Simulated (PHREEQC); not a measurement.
PHREEQC input (ion-association model, phreeqc.dat):

```
SOLUTION 1
  temp 25
  units mmol/kgw
  pH 7 charge
  S(6) 44.36
  Zn 44
  Cl 1.4
  K 1.4
END
```

Output (species under 1e-12 mol/kgw left out):

```
Initial solution 1.

-----------------------------Solution composition------------------------------

	Elements           Molality       Moles

	Cl                1.400e-03   1.400e-03
	K                 1.400e-03   1.400e-03
	S(6)              4.436e-02   4.436e-02
	Zn                4.400e-02   4.400e-02

----------------------------Description of solution----------------------------

                                       pH  =   3.485      Charge balance
                                       pe  =   4.000
    Specific Conductance (µS/cm,  25°C)  = 4495
                        Density (g/cm³)  =   1.00415
                               Volume (L)  =   1.00308
                        Activity of water  =   0.999
                 Ionic strength (mol/kgw)  =   9.882e-02
                       Mass of water (kg)  =   1.000e+00
                 Total alkalinity (eq/kg)  =  -7.200e-04
                       Temperature (°C)  =  25.00
                  Electrical balance (eq)  =   5.045e-12
 Percent error, 100*(Cat-|An|)/(Cat+|An|)  =   0.00
                               Iterations  =   8
                                  Total H  = 1.110132e+02
                                  Total O  = 5.568366e+01

----------------------------Distribution of species----------------------------

                                               Log       Log       Log    mole V
   Species          Molality    Activity  Molality  Activity     Gamma  cm³/mol

   H+              3.960e-04   3.270e-04    -3.402    -3.485    -0.083      0.00
   OH-             4.054e-11   3.091e-11   -10.392   -10.510    -0.118     -3.73
   H2O             5.551e+01   9.988e-01     1.744    -0.001     0.000     18.07
Cl            1.400e-03
   Cl-             1.366e-03   1.049e-03    -2.864    -2.979    -0.115     18.34
   ZnCl+           3.359e-05   2.586e-05    -4.474    -4.587    -0.113    -14.07
   ZnCl2           2.776e-08   2.840e-08    -7.557    -7.547     0.010    102.03
   ZnOHCl          9.500e-10   9.718e-10    -9.022    -9.012     0.010     (0)
   ZnCl3-          4.339e-11   3.341e-11   -10.363   -10.476    -0.113     16.49
K             1.400e-03
   K+              1.328e-03   1.016e-03    -2.877    -2.993    -0.116      9.24
   KSO4-           7.210e-05   5.689e-05    -4.142    -4.245    -0.103     34.37
S(6)          4.436e-02
   SO4-2           2.130e-02   7.969e-03    -1.672    -2.099    -0.427     15.58
   ZnSO4           1.673e-02   1.712e-02    -1.776    -1.767     0.010     21.71
   Zn(SO4)2-2      2.967e-03   1.109e-03    -2.528    -2.955    -0.427    -11.34
   HSO4-           3.241e-04   2.534e-04    -3.489    -3.596    -0.107     40.54
   KSO4-           7.210e-05   5.689e-05    -4.142    -4.245    -0.103     34.37
Zn            4.400e-02
   Zn+2            2.427e-02   9.163e-03    -1.615    -2.038    -0.423    -24.69
   ZnSO4           1.673e-02   1.712e-02    -1.776    -1.767     0.010     21.71
   Zn(SO4)2-2      2.967e-03   1.109e-03    -2.528    -2.955    -0.427    -11.34
   ZnCl+           3.359e-05   2.586e-05    -4.474    -4.587    -0.113    -14.07
   ZnOH+           3.925e-08   3.069e-08    -7.406    -7.513    -0.107     (0)
   ZnCl2           2.776e-08   2.840e-08    -7.557    -7.547     0.010    102.03
   ZnOHCl          9.500e-10   9.718e-10    -9.022    -9.012     0.010     (0)
   ZnCl3-          4.339e-11   3.341e-11   -10.363   -10.476    -0.113     16.49
   Zn(OH)2         1.052e-12   1.076e-12   -11.978   -11.968     0.010     (0)

------------------------------Saturation indices-------------------------------

  Phase               SI** log IAP   log K(298 K,   1 atm)

  H2(g)           -15.02    -18.12   -3.10  H2
  H2O(g)           -1.50     -0.00    1.50  H2O
  O2(g)           -53.25    -56.14   -2.89  O2
  Sylvite          -6.87     -5.97    0.90  KCl
  Zn(OH)2(e)       -6.57      4.93   11.50  Zn(OH)2

**For a gas, SI = log10(fugacity). Fugacity = pressure * phi / 1 atm.
  For ideal gases, phi = 1.
```

No solid was allowed to form. Rows of some solids may be left out of the saturation table. The pe isn't typed and stays at its default of 4, so the indices of metals, sulfur and redox gases mean little. The printed conductance leaves out ions that have no diffusion coefficient in the database.
